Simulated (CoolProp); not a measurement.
Properties of CF3OCH3 (HFE-143m) at several states (Tc = 104.8 °C, pc = 3.645 MPa, ω = 0.289).

The numbers come from the reference Helmholtz-energy equation of state, Akasaka 2012 in CoolProp.

```tsv
T (°C)	p (MPa)	phase	density (kg/m³)	speed of sound (m/s)	fugacity coefficient
-14.45	0.275	liquid	1212	671.2	0.5102
93.85	7.2	liquid	880.5	309.7	0.3285
2.55	5.48	liquid	1182	638.7	0.05663
```
